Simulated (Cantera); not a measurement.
A Cantera script and what it prints.

```python
import numpy as np
import cantera as ct

gas_names = [...]  # 93 gases of nasa_gas.yaml made of C, H, N, Ti
cond_names = """
    C(gr) C6H6(L) C7H8(L) C8H18(L),n-octa Ti(a) Ti(b) Ti(L) TiC(s) TiC(L) TiN(s) TiN(L)
""".split()


# ... load() reads the species with a 1 bar reference pressure and builds the phases ...
atoms = {
    'Ti(NMe2)4': {'Ti': 1, 'C': 8, 'H': 24, 'N': 4},
    'N2': {'N': 2},
}
top_T = {'C(gr)': 4500}  # K; cautious upper limits of use, not melting points


# ... equilibrate(T, P, feed) seeds the gas with the atoms and calls Mixture.equilibrate('TP', solver="vcs", rtol=1e-11, max_steps=5000) ...
results = []
feed = {'Ti(NMe2)4': 1, 'N2': 36}  # mol
P = 240  # Pa
for T in [1150, 1250, 1350, 1450, 1550, 1650, 1750, 1850, 1950, 2050, 2150]:
    mix = equilibrate(T, P, feed)
    results.append((T, P, feed, dict(zip(mix.species_names, mix.species_moles))))

top = {s: max(r[3][s] / sum(r[3][g] for g in gas_names) for r in results) for s in gas_names}
cols = sorted((s for s in top if top[s] > 1e-05), key=lambda s: -top[s])[:8]
seen = [c for c in cond_names if any(r[3].get(c, 0) > 1e-12 for r in results)]
print("log10 of partial pressures in bar; condensed amounts in mol")
print(f"{'T/K':>10s}" + "".join(f"{s[:9]:>10s}" for s in cols + seen))
for T, P, feed, n in results:
    ng = sum(n[g] for g in gas_names)
    print(f"{T:10.4g}" + "".join(f"{np.log10(max(n[s] / ng * P / 1e5, 1e-99)):10.3f}" for s in cols)
          + "".join(f"{n.get(c, 0):10.4g}" for c in seen))
```

Output:

```
log10 of partial pressures in bar; condensed amounts in mol
       T/K        N2        H2         H       HCN       HNC C2H2,acet        CN     C(gr)    TiC(s)    TiN(s)
      1150    -2.740    -3.235    -8.745    -7.367    -9.783   -10.648   -16.053     7.999         0         1
      1250    -2.740    -3.235    -7.933    -6.885    -9.080    -9.834   -14.459     7.997         0         1
      1350    -2.740    -3.235    -7.241    -6.475    -8.483    -9.142   -13.103     7.993         0         1
      1450    -2.739    -3.240    -6.644    -6.124    -7.969    -8.552   -11.935     6.984         1         0
      1550    -2.739    -3.241    -6.122    -5.818    -7.522    -8.035   -10.920     6.967         1         0
      1650    -2.740    -3.242    -5.663    -5.549    -7.130    -7.583   -10.029     6.939         1         0
      1750    -2.740    -3.244    -5.256    -5.313    -6.784    -7.184    -9.241     6.892         1         0
      1850    -2.741    -3.249    -4.893    -5.104    -6.477    -6.831    -8.539     6.822         1         0
      1950    -2.743    -3.258    -4.569    -4.919    -6.205    -6.520    -7.910     6.722         1         0
      2050    -2.746    -3.273    -4.281    -4.757    -5.964    -6.247    -7.345     6.584         1         0
      2150    -2.751    -3.298    -4.024    -4.618    -5.753    -6.011    -6.833     6.404    0.9998         0
```

Method: chemical equilibrium by Gibbs-energy minimisation in Cantera with the NASA 1993 tables (ideal gas, pure condensed phases). The feed counts by its element totals alone. TiN, TiC: taken at fixed stoichiometry. Condensed phases not in the tables: solid solutions among these carbides, nitrides and lower oxides.
